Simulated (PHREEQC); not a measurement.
0.99 g of hydrous ferric oxide (600 m²/g; 0.2 weak and 0.005 strong sites per Fe, Dzombak-Morel constants, diffuse double layer) in 1 kg of water with 0.1 mol/kgw of an inert sodium salt and 0.00068 mol/kgw NaH2PO4 and 4e-06 mol/kgw PbCl2, at 25 °C; the pH is set by adding NaOH or the inert anion's acid. Oxygen is held at 0.21 atm. CO2 from the air is kept out. Precipitation was switched off in this run.

The numbers come from PHREEQC with the ion-association model, wateq4f.dat.

```tsv
pH	P sorbed (%)	Pb sorbed (%)	surface charge σ (C/m²)	surface potential ψ (mV)
3	100.0	4.5	0.239	131
3.67	100.0	49.2	0.205	124
4.33	100.0	94.9	0.162	112
5	100.0	99.7	0.115	95
5.67	100.0	100.0	0.071	72
6.33	99.9	100.0	0.035	44
7	99.7	100.0	0.008	12
7.67	97.5	100.0	-0.015	-21
8.33	83.7	100.0	-0.039	-47
9	53.7	100.0	-0.061	-65
9.67	23.4	100.0	-0.085	-80
10.33	5.4	100.0	-0.125	-99
11	0.7	100.0	-0.191	-119
```

Complexes and solids missing from the database can't appear. H3PO4, which wateq4f.dat lacks, is added to it with the constant of phreeqc.dat. The database has no phosphate complexes of Pb. The oxide is taken as insoluble; below pH 4 it would dissolve.
